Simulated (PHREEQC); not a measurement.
A solution holds 6.4 mmol/kgw H3AsO3, 9 mmol/kgw HCl and 59 mmol/kgw ZnSO4, at 20 °C. Closed to the air; pH follows from the charge balance.

All values are PHREEQC results (ion-association model, wateq4f.dat), not measurements.

Precipitation was switched off in this run.

### Question
What pH, ionic strength does the model give?

### Answer
pH 2.38; ionic strength 0.131 mol/kgw.

### Question
In which forms is Cl present?

### Answer
Cl- 97 %, ZnCl+ 2.5 % of the Cl.
